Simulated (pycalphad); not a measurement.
An equivalent pycalphad script:

```python
from pycalphad import Database, equilibrium, calculate, variables as v
import numpy as np
db = Database('COST507.tdb')
comps = ['CR', 'MN', 'VA']
phases = ['BCC_A2', 'CBCC_A12', 'CR3MN5', 'CUB_A13', 'FCC_A1', 'HIGH_SIGMA', 'LIQUID', 'SIGMA']
from pycalphad.mapping import BinaryStrategy
m = BinaryStrategy(db, comps, phases, {v.X('MN'): (0, 1, 0.02), v.T: (500, 2400, 10), v.P: 101325, v.N: 1})
m.do_map()
```

All values are pycalphad results on the COST 507 light-alloy database (1999) (1 atm), not direct measurements. No gas phase is included, though pure Mn would boil below 2400 K. The database dates from 1999; later assessments differ in places, in temperatures and in the compounds included. Kinetics are ignored, which matters at the lower temperatures.

Three-phase equilibria found:

| type | reaction on cooling | T (K) | Mn in phase 1 (at.%) | Mn in phase 2 (at.%) | Mn in phase 3 (at.%) |
|---|---|---|---|---|---|
| peritectic | bcc + liquid → HIGH_SIGMA | 1598.4 | 71.7 | 75.5 | 81.3 |
| peritectic | HIGH_SIGMA + liquid → bcc | 1556.2 | 79.4 | 83.1 | 87.6 |
| peritectoid | bcc + fcc → β-Mn | 1382.1 | 99.0 | 99.02 | 99.32 |
| eutectoid | bcc → HIGH_SIGMA + β-Mn | 1293.6 | 81.7 | 87.3 | 91.3 |
| eutectoid | HIGH_SIGMA → bcc + SIGMA | 1268.1 | 68.3 | 75.8 | 76.0 |
| eutectoid | HIGH_SIGMA → SIGMA + β-Mn | 1264.4 | 81.1 | 81.5 | 91.0 |
| peritectoid | bcc + SIGMA → CR3MN5 | 1197.8 | 57.0 | 62.5 | 71.9 |
| peritectoid | SIGMA + β-Mn → α-Mn | 1117.4 | 81.2 | 91.0 | 93.4 |

Phases 1 to 3 are ordered by rising Mn content. The map covers 500 K to 2400 K; reactions that its mapper missed or could not classify are not listed.

Database names, with the compositions (at.%) that they take in these runs: HIGH_SIGMA: Mn 75-82 Cr 18-25; SIGMA: Mn 71-81 Cr 19-29; CR3MN5: Mn 62 Cr 38.
